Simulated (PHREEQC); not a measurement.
0.01 g of hydrous ferric oxide (600 m²/g; 0.2 weak and 0.005 strong sites per Fe, Dzombak-Morel constants, diffuse double layer) in 1 kg of water with 0.3 mol/kgw of an inert sodium salt and 3.4e-06 mol BaCl2 and 1.4e-06 mol SrCl2, at 25 °C; the pH is set by adding NaOH or the inert anion's acid. O2 is buffered at 0.21 atm. No CO2 enters from the air. Precipitation was switched off in this run.

Base run: PHREEQC, ion-association model, wateq4f.dat. Each further column changes one thing. The table gives Ba sorbed (%).

```csv
pH,base,no electrostatic term (-no_edl),background salt from 0.3 to 0.03 mol/kgw,oxide from 0.01 to 0.05 g/kgw,9.7e-05 mol/kgw CdCl2 added
3,0.0,0.0,0.0,0.0,0.0
3.75,0.0,0.0,0.0,0.0,0.0
4.5,0.0,0.0,0.0,0.0,0.0
4.88,0.0,0.0,0.0,0.0,0.0
5.62,0.0,0.1,0.0,0.0,0.0
6.38,0.0,0.4,0.0,0.1,0.0
7.12,0.1,1.5,0.1,0.6,0.0
7.5,0.4,2.1,0.5,2.0,0.0
8.25,3.5,2.5,5.7,15.7,0.0
9,10.5,1.7,13.2,44.6,0.0
```

The oxide is taken as insoluble; below pH 4 it would dissolve.
